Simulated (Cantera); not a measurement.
A Cantera script and what it prints.

```python
import numpy as np
import cantera as ct

gas_names = """
    F FO FO2 F2 F2O FS2F,fluorodisu H HF HNO HNO2 HNO3 HOF HO2 HSO3F H2 H2F2 H2O H2O2 H2S H2SO4 H3F3
    H4F4 H5F5 H6F6 H7F7 N NF NF2 NF3 NH NH2 NH3 NH2OH NO NO2 NO3 N2 N2H2 N2H4 N2O O OH O2 O3 S SF SF2
    SF3 SF4 SF5 SF6 SH SN SO SOF2 SO2 SO2F2 SO3 S2 S2F2,thiothiony S2O S8
""".split()
cond_names = """
    H2O(s) H2O(L) H2SO4(L) S(cr1) S(cr2) S(L)
""".split()


def load(file, names, dense=False):
    # The tables refer to 1 bar. Condensed volumes are neglected.
    table = {s.name: s for s in ct.Species.list_from_file(file)}
    out = []
    for n in names:
        d = dict(table[n].input_data)
        d["thermo"] = dict(d["thermo"], **{"reference-pressure": 1e5})
        if dense:
            d["equation-of-state"] = {"model": "constant-volume", "density": "1e6 g/cm^3"}
        out.append(ct.Species.from_dict(d))
    return out


gas = ct.Solution(thermo="ideal-gas", species=load("nasa_gas.yaml", gas_names))
cond = {s.name: ct.Solution(thermo="fixed-stoichiometry", species=[s], name=s.name)
        for s in load("nasa_condensed.yaml", cond_names, dense=True)}
atoms = {
    'NF3': {'N': 1, 'F': 3},
    'SO2': {'S': 1, 'O': 2},
    'H2': {'H': 2},
}
top_T = {}  # K; cautious upper limits of use, not melting points


def equilibrate(T, P, feed):
    n = {}
    for name, mol in feed.items():
        for a, k in atoms[name].items():
            n[a] = n.get(a, 0.0) + k * mol
    gas.TPX = T, P, n
    mass = sum(n.values()) * gas.mean_molecular_weight
    gas.equilibrate("TP")
    valid = [c for c in cond.values() if c.min_temp <= T <= top_T.get(c.name, c.max_temp)]
    mix = ct.Mixture([(gas, mass / gas.mean_molecular_weight)] + [(c, 0.0) for c in valid])
    mix.T, mix.P = T, P
    mix.equilibrate("TP", solver="vcs", rtol=1e-11, max_steps=5000)
    return mix


results = []
T = 3373.15  # K
P = 1000  # Pa
for m in [1.2, 1.7, 2.2, 2.6, 3.1, 3.6, 4, 4.5, 5, 5.4, 5.9, 6.3, 6.8]:
    feed = {'NF3': 1, 'SO2': 0.0053, 'H2': m}  # mol
    mix = equilibrate(T, P, feed)
    results.append((T, P, feed, dict(zip(mix.species_names, mix.species_moles))))

top = {s: max(r[3][s] / sum(r[3][g] for g in gas_names) for r in results) for s in gas_names}
cols = sorted((s for s in top if top[s] > 1e-06), key=lambda s: -top[s])[:6]
seen = [c for c in cond_names if any(r[3].get(c, 0) > 1e-12 for r in results)]
print("log10 of partial pressures in bar; condensed amounts in mol")
print(f"{'n(H2)':>10s}" + "".join(f"{s[:9]:>10s}" for s in cols + seen))
for T, P, feed, n in results:
    ng = sum(n[g] for g in gas_names)
    print(f"{feed['H2']:10.4g}" + "".join(f"{np.log10(max(n[s] / ng * P / 1e5, 1e-99)):10.3f}" for s in cols)
          + "".join(f"{n.get(c, 0):10.4g}" for c in seen))
```

Result:

```
log10 of partial pressures in bar; condensed amounts in mol
     n(H2)         H         F        HF        N2        H2         O
       1.2    -2.685    -2.461    -2.483    -2.950    -4.654    -4.638
       1.7    -2.510    -2.617    -2.464    -3.012    -4.303    -4.704
       2.2    -2.400    -2.748    -2.485    -3.075    -4.083    -4.770
       2.6    -2.340    -2.835    -2.512    -3.122    -3.963    -4.819
       3.1    -2.286    -2.927    -2.550    -3.177    -3.856    -4.876
       3.6    -2.248    -3.004    -2.589    -3.227    -3.779    -4.927
         4    -2.224    -3.058    -2.619    -3.263    -3.732    -4.965
       4.5    -2.200    -3.118    -2.655    -3.306    -3.684    -5.008
         5    -2.182    -3.170    -2.689    -3.344    -3.647    -5.048
       5.4    -2.169    -3.208    -2.714    -3.373    -3.622    -5.077
       5.9    -2.156    -3.252    -2.745    -3.406    -3.596    -5.111
       6.3    -2.147    -3.283    -2.768    -3.432    -3.578    -5.137
       6.8    -2.138    -3.320    -2.795    -3.461    -3.559    -5.167
```

Cantera equilibrium calculation (NASA polynomials, part measured and part estimated; ideal gas, pure solids and liquids).
